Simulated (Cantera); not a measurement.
**Adiabatic ignition**

An adiabatic, constant-pressure homogeneous reactor starts with CO : H2 : CH4 : O2 : N2 = 1 : 0.13 : 0.033 : 0.574 : 2.16 (molar parts), at 1400 K and 0.350 bar.

Cantera simulation using GRI-Mech 3.0 (53 species, 325 reactions); the numbers are that mechanism's predictions, not measurements.

```
t (s)     T (K)   x CO     x H2    x CH4    x H2O2    x CH2O  x C2H2
--------  -----  -----  -------  -------  --------  --------  ------
6.00e-6    1400  0.257   0.0334  0.00847  2.47e-11  3.98e-11  <1e-12
1.33e-5    1400  0.257   0.0334  0.00847  1.11e-10  4.59e-10  <1e-12
2.94e-5    1400  0.257   0.0334  0.00847  5.03e-10   8.39e-9  <1e-12
6.51e-5    1400  0.257   0.0333  0.00842   7.04e-9   1.68e-6  <1e-12
0.000144   1605  0.224  0.00481  2.06e-7   2.78e-7   3.03e-8  <1e-12
0.000319   1887  0.155  0.00675   <1e-12   9.46e-8  8.16e-11  <1e-12
0.000706   2138  0.152  0.00673   <1e-12   4.49e-8  6.08e-11  <1e-12
0.00156    2391  0.142  0.00591   <1e-12   2.65e-8  6.17e-11  <1e-12
0.00346    2601  0.128  0.00491   <1e-12   3.42e-8  6.89e-11  <1e-12
0.00765    2666  0.123  0.00458   <1e-12   4.52e-8  7.81e-11  <1e-12
0.0169     2665  0.123  0.00459   <1e-12   4.48e-8  7.91e-11  <1e-12
0.0375     2665  0.123  0.00460   <1e-12   4.47e-8  7.92e-11  <1e-12
0.0830     2665  0.123  0.00460   <1e-12   4.47e-8  7.92e-11  <1e-12
0.184      2665  0.123  0.00460   <1e-12   4.47e-8  7.92e-11  <1e-12
0.407      2665  0.123  0.00460   <1e-12   4.47e-8  7.92e-11  <1e-12
0.900      2665  0.123  0.00460   <1e-12   4.47e-8  7.92e-11  <1e-12
```
x: mole fraction; the columns are a selection and need not sum to one.

- time of steepest temperature rise = 0.118 ms
- temperature at 0.900 s = 2665 K
- equilibrium temperature = 2665 K
- x(CO) at 0.900 s = 0.123 (gas-phase equilibrium 0.123)
- x(H2) at 0.900 s = 0.00460 (gas-phase equilibrium 0.00460)
- x(CH4) at 0.900 s = <1e-12 (gas-phase equilibrium <1e-12)
